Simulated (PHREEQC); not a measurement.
Make-up at 60 °C: 0.069 mol/kgw HF, 0.027 mol/kgw NaF and 0.014 mol/kgw H2SiF6. Closed to the air; pH follows from the charge balance.

All values are PHREEQC results (ion-association model, wateq4f.dat), not measurements.

Question: Give the saturation index SI = log(IAP/K) of Chalcedony (SiO2), Quartz (SiO2), SiO2(a) (SiO2), before anything precipitates. Which could form?

Answer: Chalcedony -4.90; Quartz -4.57; SiO2(a) -5.64. All of them are undersaturated. (pH 2.17.)

Away from 25 °C the constants follow the database's enthalpies or fits; those with neither stay at their 25 °C values. SiF6-2 is the database's only silicon fluoride.

A positive SI says that a solid can form, not how fast.
